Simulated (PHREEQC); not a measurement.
Predominance of Ca at 25 °C: total Ca 1e-06 mol/kgw, in an inert sodium salt; pH is set by adding NaOH or an inert acid, and the ionic strength runs from 0.010 to 0.63 mol/kgw over the map. No CO2 enters from the air. The second axis is log10 of total P in mol/kgw; Ca is present as Ca, under 0.21 atm of O2. Solids allowed: Portlandite, Hydroxyapatite. Others were left out.  Each point names the form that holds most of the Ca.

Model: ion-association model, wateq4f.dat, run in PHREEQC.

```
log total P | pH from 4 to 13 in steps of 0.75
  -1.2 | a a a a c c b b b b b b b
  -1.7 | a a a a a c c b b b b b b
  -2.2 | a a a a a a a b b b b b b
  -2.7 | a a a a a a a b b b b b b
  -3.2 | a a a a a a a a b b b b b
  -3.7 | a a a a a a a a b b b b b
  -4.2 | a a a a a a a a a b b b b
  -4.7 | a a a a a a a a a a b b b
  -5.2 | a a a a a a a a a a a b a
  -5.7 | a a a a a a a a a a a a a
  -6.2 | a a a a a a a a a a a a a
  -6.7 | a a a a a a a a a a a a a
  -7.2 | a a a a a a a a a a a a a
```

Key: a = Ca+2, b = CaPO4-, c = CaHPO4 (aq).

Phases and species missing from the database can't appear, and slow reactions may keep a real system off this map. H3PO4, which wateq4f.dat lacks, is added to it with the constant of phreeqc.dat.
